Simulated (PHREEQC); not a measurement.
PHREEQC input (ion-association model, wateq4f.dat):

```
SOLUTION 1
  temp 25
  units mol/kgw
  pH 7 charge
  B 0.15
  S(6) 0.0014
  Na 0.00357
  Cl 0.00077
END
```

Output:

```
Initial solution 1.

-----------------------------Solution composition------------------------------

	Elements           Molality       Moles

	B                 1.500e-01   1.500e-01
	Cl                7.700e-04   7.700e-04
	Na                3.570e-03   3.570e-03
	S(6)              1.400e-03   1.400e-03

----------------------------Description of solution----------------------------

                                       pH  =   5.050      Charge balance
                                       pe  =   4.000
                        Activity of water  =   0.997
                 Ionic strength (mol/kgw)  =   4.942e-03
                       Mass of water (kg)  =   1.000e+00
                 Total alkalinity (eq/kg)  =  -1.633e-13
                       Temperature (°C)  =  25.00
                  Electrical balance (eq)  =   2.843e-13
 Percent error, 100*(Cat-|An|)/(Cat+|An|)  =   0.00
                               Iterations  =   7
                                  Total H  = 1.114624e+02
                                  Total O  = 5.596182e+01

----------------------------Distribution of species----------------------------

                                               Log       Log       Log    mole V
   Species          Molality    Activity  Molality  Activity     Gamma  cm³/mol

   H+              9.535e-06   8.905e-06    -5.021    -5.050    -0.030      0.00
   OH-             1.210e-09   1.121e-09    -8.917    -8.950    -0.033     (0)
   H2O             5.551e+01   9.974e-01     1.744    -0.001     0.000     18.07
B             1.500e-01
   H3BO3           1.500e-01   1.502e-01    -0.824    -0.823     0.000     (0)
   H2BO3-          1.049e-05   9.704e-06    -4.979    -5.013    -0.034     (0)
Cl            7.700e-04
   Cl-             7.700e-04   7.135e-04    -3.114    -3.147    -0.033     (0)
H(0)          1.121e-21
   H2              5.607e-22   5.614e-22   -21.251   -21.251     0.000     (0)
Na            3.570e-03
   Na+             3.552e-03   3.296e-03    -2.450    -2.482    -0.032     (0)
   NaSO4-          1.825e-05   1.696e-05    -4.739    -4.771    -0.032     (0)
O(0)          0.000e+00
   O2              0.000e+00   0.000e+00   -49.881   -49.881     0.000     (0)
S(6)          1.400e-03
   SO4-2           1.381e-03   1.026e-03    -2.860    -2.989    -0.129     (0)
   NaSO4-          1.825e-05   1.696e-05    -4.739    -4.771    -0.032     (0)
   HSO4-           9.577e-07   8.887e-07    -6.019    -6.051    -0.032     (0)

------------------------------Saturation indices-------------------------------

  Phase               SI** log IAP   log K(298 K,   1 atm)

  H2(g)           -18.10    -21.25   -3.15  H2
  H2O(g)           -1.51     -0.00    1.51  H2O
  Halite           -7.21     -5.63    1.58  NaCl
  Mirabilite       -6.85     -7.96   -1.11  Na2SO4:10H2O
  O2(g)           -46.99    -49.88   -2.89  O2
  Thenardite       -7.77     -7.95   -0.18  Na2SO4

**For a gas, SI = log10(fugacity). Fugacity = pressure * phi / 1 atm.
  For ideal gases, phi = 1.
```

Precipitation was switched off in this run. Complexes and solids missing from the database can't appear. Rows of some solids may be left out of the saturation table. The pe isn't typed and stays at its default of 4, so the indices of metals, sulfur and redox gases mean little.
